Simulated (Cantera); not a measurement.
Input (Python, Cantera) and output of one run.

```python
import numpy as np
import cantera as ct

gas_names = """
    C CF CF2 CF3 CF4 C2 C2F2 C2F4 C3 C4 C5 F F2
""".split()
cond_names = """
    C(gr)
""".split()


def load(file, names, dense=False):
    # The tables refer to 1 bar. Condensed volumes are neglected.
    table = {s.name: s for s in ct.Species.list_from_file(file)}
    out = []
    for n in names:
        d = dict(table[n].input_data)
        d["thermo"] = dict(d["thermo"], **{"reference-pressure": 1e5})
        if dense:
            d["equation-of-state"] = {"model": "constant-volume", "density": "1e6 g/cm^3"}
        out.append(ct.Species.from_dict(d))
    return out


gas = ct.Solution(thermo="ideal-gas", species=load("nasa_gas.yaml", gas_names))
cond = {s.name: ct.Solution(thermo="fixed-stoichiometry", species=[s], name=s.name)
        for s in load("nasa_condensed.yaml", cond_names, dense=True)}
atoms = {
    'c-C4F8': {'C': 4, 'F': 8},
    'F2': {'F': 2},
}
top_T = {'C(gr)': 4500}  # K; cautious upper limits of use, not melting points


def equilibrate(T, P, feed):
    n = {}
    for name, mol in feed.items():
        for a, k in atoms[name].items():
            n[a] = n.get(a, 0.0) + k * mol
    gas.TPX = T, P, n
    mass = sum(n.values()) * gas.mean_molecular_weight
    gas.equilibrate("TP")
    valid = [c for c in cond.values() if c.min_temp <= T <= top_T.get(c.name, c.max_temp)]
    mix = ct.Mixture([(gas, mass / gas.mean_molecular_weight)] + [(c, 0.0) for c in valid])
    mix.T, mix.P = T, P
    mix.equilibrate("TP", solver="vcs", rtol=1e-11, max_steps=5000)
    return mix


results = []
feed = {'c-C4F8': 1, 'F2': 0.96}  # mol
P = 720  # Pa
for T in [1523, 1673, 1823, 1973, 2123, 2273, 2423, 2573, 2723, 2873, 3023, 3173, 3323]:
    mix = equilibrate(T, P, feed)
    results.append((T, P, feed, dict(zip(mix.species_names, mix.species_moles))))

top = {s: max(r[3][s] / sum(r[3][g] for g in gas_names) for r in results) for s in gas_names}
cols = sorted((s for s in top if top[s] > 1e-05), key=lambda s: -top[s])[:5]
seen = [c for c in cond_names if any(r[3].get(c, 0) > 1e-12 for r in results)]
print("log10 of partial pressures in bar; condensed amounts in mol")
print(f"{'T/K':>10s}" + "".join(f"{s[:9]:>10s}" for s in cols + seen))
for T, P, feed, n in results:
    ng = sum(n[g] for g in gas_names)
    print(f"{T:10.4g}" + "".join(f"{np.log10(max(n[s] / ng * P / 1e5, 1e-99)):10.3f}" for s in cols)
          + "".join(f"{n.get(c, 0):10.4g}" for c in seen))
```

Result:

```
log10 of partial pressures in bar; condensed amounts in mol
       T/K       CF4         F       CF2        CF        C3     C(gr)
      1523    -2.143    -6.074    -5.294    -9.769   -17.302     1.519
      1673    -2.146    -5.101    -4.439    -8.280   -14.758     1.514
      1823    -2.158    -4.290    -3.732    -7.042   -12.640      1.49
      1973    -2.207    -3.612    -3.155    -6.004   -10.850     1.407
      2123    -2.366    -3.059    -2.720    -5.144    -9.320     1.178
      2273    -2.798    -2.652    -2.491    -4.474    -7.996    0.8066
      2423    -3.649    -2.413    -2.529    -4.005    -6.841    0.9745
      2573    -4.750    -2.290    -2.739    -3.681    -5.825     1.744
      2723    -5.933    -2.230    -3.029    -3.444    -4.924     2.363
      2873    -7.135    -2.213    -3.361    -3.269    -4.121     2.373
      3023    -8.376    -2.236    -3.740    -3.152    -3.400    0.7247
      3173    -9.608    -2.241    -4.227    -3.208    -3.282         0
      3323   -10.763    -2.240    -4.713    -3.305    -3.326         0
```

Method: chemical equilibrium by Gibbs-energy minimisation in Cantera with the NASA 1993 tables (ideal gas, pure condensed phases). The feed counts by its element totals alone. Gases not in the tables: C2F6 and larger saturated fluorocarbons.
